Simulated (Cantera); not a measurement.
Cantera with NASA thermochemical tables; ideal gases at 1 bar, condensed phases pure. Values are per mole of reaction as written; species without (g) are pure solids or liquids, kept so even where they would boil at 1 bar.

**Question.** Between 350 and 750 K, where is each reaction favourable under standard conditions?
- 7 HgO + 2 NH₃(g) → 7 Hg(g) + N₂O(g) + 3 H₂O₂(g)

**Answer.** 
- 7 HgO + 2 NH₃(g) → 7 Hg(g) + N₂O(g) + 3 H₂O₂(g): ΔG° is 385 kJ at 350 K and -102 kJ at 750 K; it changes sign between 650 and 750 K. ΔH° is 783 kJ and ΔS° 1179 J/K at 750 K.
